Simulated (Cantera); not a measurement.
Source: NASA polynomial tables (part measured, part estimated), evaluated in Cantera. Values are per mole of reaction as written; species without (g) are pure solids or liquids, kept so even where they would boil at 1 bar.

Mg(OH)₂ ⇌ H₂O₂(g) + Mg

```
T (K)    ΔH° (kJ)   ΔS° (J/K)    ΔG° (kJ)     log10 K
-----  ----------  ----------  ----------  ----------
300    (withheld)  (withheld)  (withheld)  (withheld)
498    (withheld)  (withheld)  (withheld)  (withheld)
573    (withheld)  (withheld)  (withheld)  (withheld)
648         781.4       188.9       659.0      -53.12
723         779.7       186.4       644.9      -46.59
798         778.1       184.3       631.0      -41.30
```

Q: Some entries are withheld; supply them.

A: 
- 300, ΔH° (kJ): 788.4
- 300, ΔS° (J/K): 203.8
- 300, ΔG° (kJ): 727.2
- 300, log10 K: -126.62
- 498, ΔH° (kJ): 784.8
- 498, ΔS° (J/K): 194.9
- 498, ΔG° (kJ): 687.7
- 498, log10 K: -72.13
- 573, ΔH° (kJ): 783.1
- 573, ΔS° (J/K): 191.7
- 573, ΔG° (kJ): 673.2
- 573, log10 K: -61.37
